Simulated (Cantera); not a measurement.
**Dilute partial oxidation**

An isothermal, constant-pressure homogeneous reactor starts with 0.516 % CH₂O, 0.228 % O₂, 99.3 % N₂, at 1025 K and 3.06 atm.

Detailed kinetics in Cantera: GRI-Mech 3.0 (53 species, 325 reactions).

```json
[
 {"t (s)": "3.00e-5", "x CH₂O": "0.00516", "x O₂": "0.00228", "x CO₂": "<1e-12", "x H": "1.60e-10", "x H₂O₂": "3.24e-10", "x CH₂CO": "<1e-12", "x H₂": "5.95e-9"},
 {"t (s)": "0.000104", "x CH₂O": "0.00516", "x O₂": "0.00228", "x CO₂": "<1e-12", "x H": "2.26e-10", "x H₂O₂": "4.03e-9", "x CH₂CO": "<1e-12", "x H₂": "2.69e-8"},
 {"t (s)": "0.000358", "x CH₂O": "0.00516", "x O₂": "0.00228", "x CO₂": "<1e-12", "x H": "5.09e-10", "x H₂O₂": "4.82e-8", "x CH₂CO": "<1e-12", "x H₂": "1.62e-7"},
 {"t (s)": "0.00124", "x CH₂O": "0.00516", "x O₂": "0.00228", "x CO₂": "2.49e-11", "x H": "2.83e-9", "x H₂O₂": "7.04e-7", "x CH₂CO": "<1e-12", "x H₂": "2.01e-6"},
 {"t (s)": "0.00428", "x CH₂O": "0.00487", "x O₂": "0.00218", "x CO₂": "1.76e-7", "x H": "1.27e-7", "x H₂O₂": "5.21e-5", "x CH₂CO": "2.69e-12", "x H₂": "0.000177"},
 {"t (s)": "0.0148", "x CH₂O": "1.89e-9", "x O₂": "0.000929", "x CO₂": "0.000215", "x H": "9.88e-6", "x H₂O₂": "3.32e-7", "x CH₂CO": "1.09e-10", "x H₂": "0.00266"},
 {"t (s)": "0.0510", "x CH₂O": "3.09e-10", "x O₂": "0.000186", "x CO₂": "0.000645", "x H": "5.66e-6", "x H₂O₂": "9.13e-9", "x CH₂CO": "6.71e-12", "x H₂": "0.00161"},
 {"t (s)": "0.176", "x CH₂O": "1.02e-10", "x O₂": "8.71e-6", "x CO₂": "0.000830", "x H": "1.99e-6", "x H₂O₂": "1.40e-10", "x CH₂CO": "2.94e-12", "x H₂": "0.00144"},
 {"t (s)": "0.609", "x CH₂O": "3.14e-11", "x O₂": "5.83e-7", "x CO₂": "0.000894", "x H": "4.55e-7", "x H₂O₂": "9.20e-12", "x CH₂CO": "1.93e-12", "x H₂": "0.00149"},
 {"t (s)": "2.11", "x CH₂O": "1.61e-11", "x O₂": "5.58e-8", "x CO₂": "0.000941", "x H": "1.16e-7", "x H₂O₂": "<1e-12", "x CH₂CO": "<1e-12", "x H₂": "0.00153"},
 {"t (s)": "7.27", "x CH₂O": "1.24e-11", "x O₂": "5.78e-9", "x CO₂": "0.000981", "x H": "3.09e-8", "x H₂O₂": "<1e-12", "x CH₂CO": "<1e-12", "x H₂": "0.00157"},
 {"t (s)": "25.1", "x CH₂O": "1.15e-11", "x O₂": "6.01e-10", "x CO₂": "0.00102", "x H": "8.75e-9", "x H₂O₂": "<1e-12", "x CH₂CO": "<1e-12", "x H₂": "0.00161"},
 {"t (s)": "86.8", "x CH₂O": "1.14e-11", "x O₂": "5.25e-11", "x CO₂": "0.00105", "x H": "2.85e-9", "x H₂O₂": "<1e-12", "x CH₂CO": "<1e-12", "x H₂": "0.00165"},
 {"t (s)": "300", "x CH₂O": "1.15e-11", "x O₂": "3.58e-12", "x CO₂": "0.00109", "x H": "8.05e-10", "x H₂O₂": "<1e-12", "x CH₂CO": "<1e-12", "x H₂": "0.00169"}
]
```
x: mole fraction; the columns are a selection and need not sum to one.

Equilibrium at this temperature and pressure: CH₂O 1.37e-11, O₂ <1e-12, CO₂ 0.00244, H 1.37e-10, H₂O₂ <1e-12, CH₂CO <1e-12, H₂ 0.00303 (gas phase only).
